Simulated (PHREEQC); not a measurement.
0.78 g of hydrous ferric oxide (600 m²/g; 0.2 weak and 0.005 strong sites per Fe, Dzombak-Morel constants, diffuse double layer) in 1 kg of water with 0.1 mol/kgw of an inert sodium salt and 0.0096 mmol/kgw CdCl2, at 25 °C; the pH is set by adding NaOH or the inert anion's acid. Oxygen alone is held at its pressure in air (log pO2 = -0.68). CO2 from the air is kept out. Precipitation was switched off in this run.

Base run: PHREEQC, ion-association model, wateq4f.dat. Each further column changes one thing. The table gives surface charge σ (C/m²).

```csv
pH,base,background salt from 0.1 to 0.01 mol/kgw,oxide from 0.78 to 3.9 g/kgw
3,0.363,0.327,0.364
3.5,0.350,___,0.351
4,0.321,0.218,0.322
5,0.215,0.114,0.216
5.5,0.159,0.077,0.160
6,0.112,0.050,0.112
6.5,0.074,0.031,0.074
7.5,0.023,0.008,0.023
8,0.004,0.002,0.004
8.5,-0.014,___,-0.014
9,-0.034,___,-0.034
10,-0.093,-0.040,-0.094
10.5,-0.136,-0.064,-0.137
11,-0.189,___,-0.191
```

Task: Some entries are withheld; supply them.

Result: 
- 3.5, background salt from 0.1 to 0.01 mol/kgw: 0.278
- 8.5, background salt from 0.1 to 0.01 mol/kgw: -0.005
- 9, background salt from 0.1 to 0.01 mol/kgw: -0.013
- 11, background salt from 0.1 to 0.01 mol/kgw: -0.099

The oxide is taken as insoluble; below pH 4 it would dissolve.
